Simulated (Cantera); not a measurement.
A Cantera script and what it prints.

```python
import numpy as np
import cantera as ct

gas_names = """
    SF6 Na N2 NF3
""".split()
cond_names = """
    Na2S(1) Na2S(2) Na2S(L)
""".split()


def load(file, names, dense=False):
    # The tables refer to 1 bar. Condensed volumes are neglected.
    table = {s.name: s for s in ct.Species.list_from_file(file)}
    out = []
    for n in names:
        d = dict(table[n].input_data)
        d["thermo"] = dict(d["thermo"], **{"reference-pressure": 1e5})
        if dense:
            d["equation-of-state"] = {"model": "constant-volume", "density": "1e6 g/cm^3"}
        out.append(ct.Species.from_dict(d))
    return out


species = {s.name: s for s in load("nasa_gas.yaml", gas_names) + load("nasa_condensed.yaml", cond_names)}
# Each term lists the table entries of one substance; the one whose range holds T is used.
reactions = {
    'SF6(g) + 2 Na(g) + N2(g) = 2 NF3(g) + Na2S':
        [(-1, ['SF6']), (-2, ['Na']), (-1, ['N2']), (2, ['NF3']), (1, ['Na2S(1)', 'Na2S(2)', 'Na2S(L)'])],
}


def pick(names, T):
    return next(species[n] for n in names if species[n].thermo.min_temp <= T <= species[n].thermo.max_temp)


results = []
for label, terms in reactions.items():
    print(label)
    print("     T/K   dH/kJ  dS/(J/K)   dG/kJ   log10 K")
    for T in [300, 450, 475, 500, 525, 550, 575, 600, 625]:
        used = [(nu, pick(names, T)) for nu, names in terms]
        dH = sum(nu * s.thermo.h(T) for nu, s in used) / 1e6
        dS = sum(nu * s.thermo.s(T) for nu, s in used) / 1e3
        dG = dH - T * dS / 1e3
        logK = -dG * 1e6 / (ct.gas_constant * T * np.log(10))
        results.append((label, T, dH, dS, dG, logK, [s.name for _, s in used]))
        print(f"{T:8g} {dH:8.1f} {dS:8.1f} {dG:8.1f} {logK:8.2f}")
```

Result:

```
SF6(g) + 2 Na(g) + N2(g) = 2 NF3(g) + Na2S
     T/K   dH/kJ  dS/(J/K)   dG/kJ   log10 K
     300    376.4   -172.6    428.2   -74.56
     450    379.7   -163.8    453.4   -52.63
     475    380.2   -162.6    457.5   -50.31
     500    380.8   -161.5    461.5   -48.21
     525    381.4   -160.4    465.5   -46.32
     550    381.9   -159.3    469.5   -44.59
     575    382.5   -158.2    473.5   -43.01
     600    383.1   -157.2    477.5   -41.57
     625    383.7   -156.2    481.4   -40.23
```

Cantera with NASA thermochemical tables; ideal gases at 1 bar, condensed phases pure. Condensed species are held in their standard states even where they would react or evaporate.
